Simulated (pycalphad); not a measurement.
All values are pycalphad results on the COST 507 light-alloy database (1999) (1 atm), not direct measurements. The data set is of 1999 and partly superseded. Phase fractions are per mole of atoms.

**Question.** Give the equilibrium state of B-2.71N (at.%) at 2700 K.

**Answer.** LIQUID, fraction 0.973, with 0.01 N at.%; GAS, fraction 0.027, with 99.98 N at.%.

**Question.** Give the equilibrium state of B-2.71N (at.%) at 2400 K.

**Answer.** 
```
T = 2400.00 K, P = 101325 Pa, N = 1 mol of atoms
G = -81660 J/mol, H = 94187 J/mol, S = 73.27 J/(mol K)  (SER reference)
chemical potentials (J/mol): B -75428, N -305374
phase             fraction       x(B)       x(N)
LIQUID              0.9458     1.0000   1.44e-05
BN_HP4              0.0542     0.5000     0.5000
```

Database names, with the compositions (at.%) that they take in these runs: BN_HP4: B 50 N 50.
